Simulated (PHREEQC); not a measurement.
PHREEQC input (ion-association model, wateq4f.dat):

```
SOLUTION 1
  temp 20
  units mol/kgw
  pH 7 charge
  Cl 0.00032
  Pb 0.00016
  Br 0.26
  K 0.26
  N(5) 0.00028
  Cu(2) 0.00014
END
```

Output (species under 1e-08 mol/kgw left out):

```
Initial solution 1.

-----------------------------Solution composition------------------------------

	Elements           Molality       Moles

	Br                2.600e-01   2.600e-01
	Cl                3.200e-04   3.200e-04
	Cu(2)             1.400e-04   1.400e-04
	K                 2.600e-01   2.600e-01
	N(5)              2.800e-04   2.800e-04
	Pb                1.600e-04   1.600e-04

----------------------------Description of solution----------------------------

                                       pH  =   5.872      Charge balance
                                       pe  =   4.000
                        Activity of water  =   0.991
                 Ionic strength (mol/kgw)  =   2.606e-01
                       Mass of water (kg)  =   1.000e+00
                 Total alkalinity (eq/kg)  =   3.667e-14
                       Temperature (°C)  =  20.00
                  Electrical balance (eq)  =   3.400e-14
 Percent error, 100*(Cat-|An|)/(Cat+|An|)  =   0.00
                               Iterations  =   7
                                  Total H  = 1.110124e+02
                                  Total O  = 5.550706e+01

----------------------------Distribution of species----------------------------

                                               Log       Log       Log    mole V
   Species          Molality    Activity  Molality  Activity     Gamma  cm³/mol

   H+              1.704e-06   1.344e-06    -5.769    -5.872    -0.103      0.00
   H2O             5.551e+01   9.911e-01     1.744    -0.004     0.000     18.05
Br            2.600e-01
   Br-             2.599e-01   1.920e-01    -0.585    -0.717    -0.131     (0)
   PbBr+           1.223e-04   9.036e-05    -3.913    -4.044    -0.131     (0)
   PbBr2           8.304e-06   8.817e-06    -5.081    -5.055     0.026     (0)
Cl            3.200e-04
   Cl-             3.199e-04   2.218e-04    -3.495    -3.654    -0.159     (0)
   PbCl+           9.148e-08   6.760e-08    -7.039    -7.170    -0.131     (0)
   CuCl+           2.818e-08   1.973e-08    -7.550    -7.705    -0.155     (0)
Cu(2)         1.400e-04
   Cu+2            1.389e-04   4.239e-05    -3.857    -4.373    -0.515     (0)
   Cu(OH)2         4.537e-07   4.818e-07    -6.343    -6.317     0.026     (0)
   CuOH+           4.464e-07   3.127e-07    -6.350    -6.505    -0.155     (0)
   Cu2(OH)2+2      8.659e-08   2.582e-08    -7.063    -7.588    -0.526     (0)
   CuCl+           2.818e-08   1.973e-08    -7.550    -7.705    -0.155     (0)
K             2.600e-01
   K+              2.600e-01   1.803e-01    -0.585    -0.744    -0.159     (0)
N(5)          2.800e-04
   NO3-            2.800e-04   1.884e-04    -3.553    -3.725    -0.172     (0)
   PbNO3+          3.275e-08   2.420e-08    -7.485    -7.616    -0.131     (0)
Pb            1.600e-04
   PbBr+           1.223e-04   9.036e-05    -3.913    -4.044    -0.131     (0)
   Pb+2            2.912e-05   8.682e-06    -4.536    -5.061    -0.526     (0)
   PbBr2           8.304e-06   8.817e-06    -5.081    -5.055     0.026     (0)
   PbOH+           1.690e-07   1.249e-07    -6.772    -6.904    -0.131     (0)
   PbCl+           9.148e-08   6.760e-08    -7.039    -7.170    -0.131     (0)
   PbNO3+          3.275e-08   2.420e-08    -7.485    -7.616    -0.131     (0)

------------------------------Saturation indices-------------------------------

  Phase               SI** log IAP   log K(293 K,   1 atm)

  Atacamite        -2.37      5.20    7.57  Cu2(OH)3Cl
  Cotunnite        -7.53    -12.37   -4.84  PbCl2
  Cu(OH)2          -1.47      7.36    8.83  Cu(OH)2
  Cu2(OH)3NO3      -4.32      5.13    9.46  Cu2(OH)3NO3
  H2(g)           -19.74    -22.87   -3.13  H2
  H2O(g)           -1.65     -0.00    1.64  H2O
  Litharge         -6.25      6.68   12.92  PbO
  Massicot         -6.44      6.68   13.12  PbO
  Melanothallite  -15.56    -11.68    3.88  CuCl2
  Minium          -35.20     39.77   74.97  Pb3O4
  O2(g)           -45.43    -48.29   -2.85  O2
  Pb(OH)2          -1.65      6.67    8.32  Pb(OH)2
  Pb2O(OH)2       -12.85     13.35   26.20  PbO:Pb(OH)2
  Pb2O3           -27.94     33.10   61.04  Pb2O3
  PbMetal         -17.33    -13.06    4.26  Pb
  PbO:0.3H2O       -6.30      6.68   12.98  PbO:0.33H2O
  Plattnerite     -23.77     26.42   50.18  PbO2
  Tenorite         -0.44      7.37    7.81  CuO

**For a gas, SI = log10(fugacity). Fugacity = pressure * phi / 1 atm.
  For ideal gases, phi = 1.
```

This is a speciation only: nothing precipitates in the calculation. Rows of some solids may be left out of the saturation table. The pe isn't typed and stays at its default of 4, so the indices of metals, sulfur and redox gases mean little.
